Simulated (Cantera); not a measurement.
Input (Python, Cantera) and output of one run.

```python
import numpy as np
import cantera as ct

gas_names = [...]  # 151 gases of nasa_gas.yaml made of C, H, N, O, Si
cond_names = """
    C(gr) C6H6(L) C7H8(L) C8H18(L),n-octa H2O(s) H2O(L) Si(cr) Si(L) SiC(b) SiO2(Lqz) SiO2(hqz) SiO2(L)
    Si2N2O(s) Si3N4(a)
""".split()


# ... load() reads the species with a 1 bar reference pressure and builds the phases ...
atoms = {
    'SiC': {'Si': 1, 'C': 1},
    'H2O': {'H': 2, 'O': 1},
    'H2': {'H': 2},
    'N2O': {'N': 2, 'O': 1},
}
top_T = {'C(gr)': 4500, 'SiC(b)': 3050, 'Si2N2O(s)': 2100, 'Si3N4(a)': 2400}  # K; cautious upper limits of use, not melting points


# ... equilibrate(T, P, feed) seeds the gas with the atoms and calls Mixture.equilibrate('TP', solver="vcs", rtol=1e-11, max_steps=5000) ...
results = []
P = 100000  # Pa
for T in [1925, 1950, 1975, 2000, 2025, 2050, 2075, 2100, 2125, 2150, 2175]:
    for m in [0.16, 0.24, 0.37, 0.56, 0.86, 1.3, 2, 3]:
        feed = {'SiC': 1, 'H2O': 0.037, 'H2': 4.3, 'N2O': m}  # mol
        mix = equilibrate(T, P, feed)
        results.append((T, P, feed, dict(zip(mix.species_names, mix.species_moles))))

for T, P, feed, n in results:
    print(f"{T:7g} {feed['N2O']:10.4g}  " + (" + ".join(c for c in cond_names if n.get(c, 0) > 1e-12) or "gas only"))
```

Result:

```
   1925       0.16  SiC(b) + Si2N2O(s)
   1925       0.24  SiC(b) + Si2N2O(s)
   1925       0.37  SiC(b) + Si2N2O(s)
   1925       0.56  SiC(b) + Si2N2O(s)
   1925       0.86  SiC(b) + Si2N2O(s)
   1925        1.3  SiC(b) + Si2N2O(s)
   1925          2  SiO2(L) + Si2N2O(s)
   1925          3  SiO2(L)
   1950       0.16  SiC(b) + Si2N2O(s)
   1950       0.24  SiC(b) + Si2N2O(s)
   1950       0.37  SiC(b) + Si2N2O(s)
   1950       0.56  SiC(b) + Si2N2O(s)
   1950       0.86  SiC(b) + Si2N2O(s)
   1950        1.3  SiC(b) + Si2N2O(s)
   1950          2  SiO2(L) + Si2N2O(s)
   1950          3  SiO2(L)
   1975       0.16  SiC(b)
   1975       0.24  SiC(b) + Si2N2O(s)
   1975       0.37  SiC(b) + Si2N2O(s)
   1975       0.56  SiC(b) + Si2N2O(s)
   1975       0.86  SiC(b) + Si2N2O(s)
   1975        1.3  SiC(b) + Si2N2O(s)
   1975          2  SiO2(L) + Si2N2O(s)
   1975          3  SiO2(L)
   2000       0.16  SiC(b)
   2000       0.24  SiC(b)
   2000       0.37  SiC(b) + Si2N2O(s)
   2000       0.56  SiC(b) + Si2N2O(s)
   2000       0.86  SiC(b) + Si2N2O(s)
   2000        1.3  SiC(b) + Si2N2O(s)
   2000          2  SiO2(L) + Si2N2O(s)
   2000          3  SiO2(L)
   2025       0.16  SiC(b)
   2025       0.24  SiC(b)
   2025       0.37  SiC(b) + Si2N2O(s)
   2025       0.56  SiC(b) + Si2N2O(s)
   2025       0.86  SiC(b) + Si2N2O(s)
   2025        1.3  SiC(b) + Si2N2O(s)
   2025          2  SiO2(L) + Si2N2O(s)
   2025          3  SiO2(L)
   2050       0.16  SiC(b)
   2050       0.24  SiC(b)
   2050       0.37  SiC(b)
   2050       0.56  SiC(b) + Si2N2O(s)
   2050       0.86  SiC(b) + Si2N2O(s)
   2050        1.3  SiC(b) + Si2N2O(s)
   2050          2  SiO2(L)
   2050          3  SiO2(L)
   2075       0.16  SiC(b)
   2075       0.24  SiC(b)
   2075       0.37  SiC(b)
   2075       0.56  SiC(b)
   2075       0.86  SiC(b) + Si2N2O(s)
   2075        1.3  SiC(b) + Si2N2O(s)
   2075          2  SiO2(L)
   2075          3  SiO2(L)
   2100       0.16  SiC(b)
   2100       0.24  SiC(b)
   2100       0.37  SiC(b)
   2100       0.56  SiC(b)
   2100       0.86  SiC(b)
   2100        1.3  SiC(b) + Si2N2O(s)
   2100          2  SiO2(L)
   2100          3  SiO2(L)
   2125       0.16  SiC(b)
   2125       0.24  SiC(b)
   2125       0.37  SiC(b)
   2125       0.56  SiC(b)
   2125       0.86  SiC(b)
   2125        1.3  SiC(b)
   2125          2  SiO2(L)
   2125          3  SiO2(L)
   2150       0.16  SiC(b)
   2150       0.24  SiC(b)
   2150       0.37  SiC(b)
   2150       0.56  SiC(b)
   2150       0.86  SiC(b)
   2150        1.3  SiC(b)
   2150          2  SiO2(L)
   2150          3  SiO2(L)
   2175       0.16  SiC(b)
   2175       0.24  SiC(b)
   2175       0.37  SiC(b)
   2175       0.56  SiC(b)
   2175       0.86  SiC(b)
   2175        1.3  SiC(b)
   2175          2  SiO2(L)
   2175          3  SiO2(L)
```

These are equilibrium values from Cantera (NASA tables, ideal gas, pure condensed phases), not measurements of a reactor. Mutual solubility and eutectic melting of coexisting phases are not modelled. The tables hold silica as quartz up to 1696 K and as liquid above; real silica turns to tridymite and cristobalite and melts near 1996 K. Gases not in the tables: Si(OH)4.
